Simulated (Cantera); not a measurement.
**Reactions in the system Cl-H-N-Ti**

Source: NASA polynomial tables (part measured, part estimated), evaluated in Cantera. Values are per mole of reaction as written; species without (g) are pure solids or liquids, kept so even where they would boil at 1 bar.

2 TiCl3(g) + 2 NH4Cl → 8 HCl(g) + N2(g) + 2 Ti

| T (K) | ΔH° (kJ) | ΔS° (J/K) | ΔG° (kJ) | log10 K |
|---|---|---|---|---|
| 375 | 967.6 | 919.6 | 622.7 | -86.74 |
| 450 | 963.7 | 910.2 | 554.1 | -64.32 |
| 525 | 953.7 | 888.6 | 487.2 | -48.47 |
| 600 | 950.8 | 883.4 | 420.7 | -36.62 |
| 675 | 946.7 | 877.1 | 354.7 | -27.45 |
| 750 | 941.7 | 870.0 | 289.2 | -20.14 |
